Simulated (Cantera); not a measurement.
Charge: 1 mol Ti(NMe₂)₄, a varied amount of O₂, at 1598 K and 0.00133 bar.

Method: chemical equilibrium by Gibbs-energy minimisation in Cantera with the NASA 1993 tables (ideal gas, pure condensed phases). Candidate condensed phases: C, C₆H₆, C₇H₈, C₈H₁₈, H₂O, Ti, TiC, TiN, TiO, TiO₂, Ti₂O₃, Ti₃O₅, Ti₄O₇; 139 gas species. The feed counts by its element totals alone. TiC: taken at fixed stoichiometry. Kinetics and transport are ignored.

**Question.** At 2.2 mol O₂, list the 4 most abundant gas species with their mole fractions, and the condensed phases.

**Answer.** H₂ 0.651, CO 0.239, N₂ 0.108, H 0.00118. Condensed: C(graphite) + TiC(s).
